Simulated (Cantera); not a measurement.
A perfectly stirred reactor is fed with C2H6 : O2 : N2 = 0.0024 : 0.037 : 1 (molar parts), equivalence ratio 0.23, at 180000 Pa; it is held at 923 K, and followed from long to short residence time.

Cantera simulation using GRI-Mech 3.0 (53 species, 325 reactions); the numbers are that mechanism's predictions, not measurements.

Question: What does this change do: temperature 923 to 1375 K?

Answer: 
| quantity | before | after |
|---|---|---|
| x(C2H6) at τ = 2.20 s | 0.00230 | 2.23e-7 |
| x(O2) at τ = 2.20 s | 0.0356 | 0.0275 |
| x(CO) at τ = 2.20 s | 4.60e-8 | 1.84e-5 |
| x(CO2) at τ = 2.20 s | 3.45e-10 | 0.00459 |
| x(H2) at τ = 2.20 s | 2.24e-7 | 5.76e-7 |
| x(C2H6) at τ = 61.0 ms | 0.00231 | 2.08e-6 |
| x(O2) at τ = 61.0 ms | 0.0356 | 0.0276 |
| x(CO) at τ = 61.0 ms | 2.59e-12 | 0.000206 |
| x(CO2) at τ = 61.0 ms | <1e-12 | 0.00439 |
| x(H2) at τ = 61.0 ms | 1.82e-10 | 7.23e-6 |
